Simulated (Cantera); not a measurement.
Charge: 1 mol Fe₂O₃, 0.81 mol H₂S, 1.5 mol N₂, a varied amount of SO₂, equilibrated at 10.0 mbar.

These are equilibrium values from Cantera (NASA tables, ideal gas, pure condensed phases), not measurements of a reactor. Candidate condensed phases: Fe, FeO, Fe(OH)₂, Fe(OH)₃, FeS, FeSO₄, FeS₂, Fe₂O₃, Fe₂(SO₄)₃, Fe₃O₄, H₂O, H₂SO₄, S; 38 gas species. Metal and sulfide melt together well below either melting point, which pure phases cannot show. Mutual solubility and eutectic melting of coexisting phases are not modelled. The tables' stoichiometric FeO is somewhat more stable than real wüstite, so its field is too wide. FeO, FeS: taken at fixed stoichiometry. Equilibrium is a limit: real reactors are often held back by kinetics, nucleation or transport.

Task: What condenses at these points (T in K, n(SO₂) in mol): (1325, 1.4); (1275, 1.1); (1025, 0.24); (1225, 1.1); (1275, 0.74); (1475, 1.1); (1075, 1.1)?

Result: 
| T (K) | n(SO₂) in mol | condensed phases | Fe condensed (%) |
|---|---|---|---|
| 1325 | 1.4 | FeO | 100.0 |
| 1275 | 1.1 | FeO + FeS | 100.0 |
| 1025 | 0.24 | FeS + Fe₃O₄ | 100.0 |
| 1225 | 1.1 | FeO + FeS + Fe₃O₄ | 100.0 |
| 1275 | 0.74 | FeO + FeS | 100.0 |
| 1475 | 1.1 | FeO | 100.0 |
| 1075 | 1.1 | FeS + Fe₃O₄ | 100.0 |
